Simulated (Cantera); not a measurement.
# Reactions in the system Cl-O-Ti

Cantera with NASA thermochemical tables; ideal gases at 1 bar, condensed phases pure. Values are per mole of reaction as written; species without (g) are pure solids or liquids, kept so even where they would boil at 1 bar.

6 Cl(g) + 3 Ti + O₃(g) ⇌ 3 TiOCl₂(g)

| T (K) | ΔH° (kJ) | ΔS° (J/K) | ΔG° (kJ) | log10 K |
|---|---|---|---|---|
| 723 | -2520.2 | -387.9 | -2239.8 | 161.81 |
| 748 | -2521.1 | -389.1 | -2230.1 | 155.73 |
| 773 | -2522.1 | -390.3 | -2220.3 | 150.03 |
| 798 | -2523.0 | -391.5 | -2210.6 | 144.69 |
| 823 | -2523.9 | -392.7 | -2200.7 | 139.68 |
| 848 | -2524.9 | -393.8 | -2190.9 | 134.95 |
| 873 | -2525.8 | -394.9 | -2181.1 | 130.50 |
| 898 | -2526.8 | -396.0 | -2171.2 | 126.29 |
| 923 | -2527.8 | -397.1 | -2161.2 | 122.31 |
| 948 | -2528.8 | -398.2 | -2151.3 | 118.53 |
| 973 | -2529.8 | -399.2 | -2141.3 | 114.95 |

O₃(g) + 2 TiCl₃ ⇌ 6 Cl(g) + Ti₂O₃

```csv
T (K),ΔH° (kJ),ΔS° (J/K),ΔG° (kJ),log10 K
723,515.9,563.7,108.3,-7.83
748,516.3,564.3,94.3,-6.58
773,516.7,564.8,80.1,-5.42
798,517.1,565.3,66.0,-4.32
823,517.5,565.8,51.9,-3.29
848,517.9,566.2,37.7,-2.32
873,518.2,566.6,23.6,-1.41
898,518.6,567.0,9.4,-0.55
923,518.9,567.4,-4.8,0.27
948,519.2,567.7,-19.0,1.05
973,519.5,568.0,-33.2,1.78
```
